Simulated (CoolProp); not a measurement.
A simple Rankine cycle with R1234ze(Z): condensing at 320.15 K, boiler at 0.97 MPa, turbine inlet 373.3 K, turbine efficiency 0.7, pump efficiency 0.8, no recuperator. Each further row changes one setting.

Model: reference Helmholtz-energy equation of state, Akasaka 2019, in CoolProp.

| case | thermal efficiency (%) | net work (kJ/kg) | heat in (kJ/kg) | turbine exit temperature (K) | volume ratio over the turbine |
|---|---|---|---|---|---|
| as stated | 6.5 | 15.0 | 231 | 345.0 | 2.82 |
| turbine inlet 393.3 K | 6.5 | 16.4 | 254 | 366.4 | 2.77 |
| condensing temperature 312.15 K | 7.7 | 18.7 | 242 | 339.2 | 3.58 |
| boiler pressure 0.679 MPa | 4.3 | 10.3 | 238 | 356.5 | 1.91 |
| turbine efficiency 0.6 | 5.5 | 12.7 | 231 | 347.3 | 2.84 |
